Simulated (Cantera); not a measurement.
Input: 1 mol Si, a varied amount of CO₂, 2.2 mol N₂, at 1.33 mbar.

Equilibrium computed with Cantera from the NASA thermochemical tables; the gas is ideal and each condensed phase is pure. Candidate condensed phases: C, Si, SiC, SiO₂, Si₂N₂O, Si₃N₄; 34 gas species. N₂ is the only nitrogen source here; it is nearly inert below about 1500 K, so the nitride shown seldom forms there in practice. Mutual solubility and eutectic melting of coexisting phases are not modelled. The tables hold silica as quartz up to 1696 K and as liquid above; real silica turns to tridymite and cristobalite and melts near 1996 K. Rates play no part.

Stable condensed phases, one row left out:

```
T in K \ n(CO₂) in mol
         0.077   0.1  0.14  0.19  0.26  0.36  0.49  0.66   0.9   1.2   1.7
   1400      A     A     A     A     B     C     C     D     D     D     D
   1350      A     A     A     A     C     C     C     D     D     D     D
   1300      A     A     A     A     C     C     C     D     D     D     D
   1250      E     E     E     E     C     C     C     D     D     D     D
   1200      E     E     E     E     C     C     C     D     D     D     D
   1150      E     E     E     E     C     C     C     D     D     D     F
   1100      E     E     E     E     C     C     F     F     F     F     G
   1000      E     E     E     E     C     F     F     F     F     G     G
    950      E     E     E     E     F     F     F     F     F     G     G
```

A: SiC + Si₂N₂O + Si₃N₄; B: C + SiC + Si₂N₂O; C: C + Si₂N₂O; D: SiO₂ + Si₂N₂O; E: C + Si₂N₂O + Si₃N₄; F: C + SiO₂ + Si₂N₂O; G: C + SiO₂.

**Question.** Give the row for 1050 K.

**Answer.** 0.077: C + Si₂N₂O + Si₃N₄; 0.1: C + Si₂N₂O + Si₃N₄; 0.14: C + Si₂N₂O + Si₃N₄; 0.19: C + Si₂N₂O + Si₃N₄; 0.26: C + Si₂N₂O; 0.36: C + SiO₂ + Si₂N₂O; 0.49: C + SiO₂ + Si₂N₂O; 0.66: C + SiO₂ + Si₂N₂O; 0.9: C + SiO₂ + Si₂N₂O; 1.2: C + SiO₂; 1.7: C + SiO₂.
